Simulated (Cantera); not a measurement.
Cantera run:

```python
import numpy as np
import cantera as ct

gas_names = """
    O2 SO2
""".split()
cond_names = """
    Fe(a) FeO(s) FeS(c) FeSO4(s) FeS2(s) Fe2O3(s) Fe2S3O12(s) Fe3O4(s)
""".split()


# ... load() reads the species with a 1 bar reference pressure and builds the phases ...
species = {s.name: s for s in load("nasa_gas.yaml", gas_names) + load("nasa_condensed.yaml", cond_names)}
T = 825
g = {n: (s.thermo.h(T) - T * s.thermo.s(T)) / (ct.gas_constant * T * np.log(10)) for n, s in species.items()}
valid = cond_names  # the entries whose range holds T


def stable(la, lb):
    # potentials (over RT ln 10) of the two non-metals from log10 p(O2) and log10 p(SO2) in bar
    mu = {}
    mu["O"] = (g["O2"] + la) / 2
    mu["S"] = (g["SO2"] + lb - 2 * mu["O"]) / 1
    cost = {}
    for n in valid:
        c = species[n].composition
        cost[n] = (g[n] - sum(c.get(e, 0) * m for e, m in mu.items())) / c["Fe"]
    return min(cost, key=cost.get)


results = []
for lb in [0, -2, -4, -6, -8, -10, -12, -14, -16, -18, -20, -22]:
    row = [stable(la, lb) for la in [-20, -19.1, -18.2, -17.3, -16.4, -15.5, -14.5, -13.6, -12.7, -11.8, -10.9, -10, -9.1, -8.2, -7.3, -6.4, -5.5, -4.5, -3.6, -2.7, -1.8, -0.9, 0]]
    results.append(row)
    print(f"{lb:6.1f}  " + " ".join(f"{valid.index(n):x}" for n in row))
print("key: " + ", ".join(f"{i:x} {n}" for i, n in enumerate(valid)))
```

Output:

```
   0.0  4 4 4 7 7 5 5 5 5 5 5 5 3 3 3 6 6 6 6 6 6 6 6
  -2.0  4 7 7 7 7 5 5 5 5 5 5 5 5 5 5 5 5 5 6 6 6 6 6
  -4.0  7 7 7 7 7 5 5 5 5 5 5 5 5 5 5 5 5 5 5 5 5 5 5
  -6.0  7 7 7 7 7 5 5 5 5 5 5 5 5 5 5 5 5 5 5 5 5 5 5
  -8.0  7 7 7 7 7 5 5 5 5 5 5 5 5 5 5 5 5 5 5 5 5 5 5
 -10.0  7 7 7 7 7 5 5 5 5 5 5 5 5 5 5 5 5 5 5 5 5 5 5
 -12.0  7 7 7 7 7 5 5 5 5 5 5 5 5 5 5 5 5 5 5 5 5 5 5
 -14.0  7 7 7 7 7 5 5 5 5 5 5 5 5 5 5 5 5 5 5 5 5 5 5
 -16.0  7 7 7 7 7 5 5 5 5 5 5 5 5 5 5 5 5 5 5 5 5 5 5
 -18.0  7 7 7 7 7 5 5 5 5 5 5 5 5 5 5 5 5 5 5 5 5 5 5
 -20.0  7 7 7 7 7 5 5 5 5 5 5 5 5 5 5 5 5 5 5 5 5 5 5
 -22.0  7 7 7 7 7 5 5 5 5 5 5 5 5 5 5 5 5 5 5 5 5 5 5
key: 0 Fe(a), 1 FeO(s), 2 FeS(c), 3 FeSO4(s), 4 FeS2(s), 5 Fe2O3(s), 6 Fe2S3O12(s), 7 Fe3O4(s)
```

Source: NASA polynomial tables (part measured, part estimated), evaluated in Cantera. FeO, FeS: taken at fixed stoichiometry. Part of the grid cannot be reached: there another gas would pass 10 bar, or a non-metal would condense.
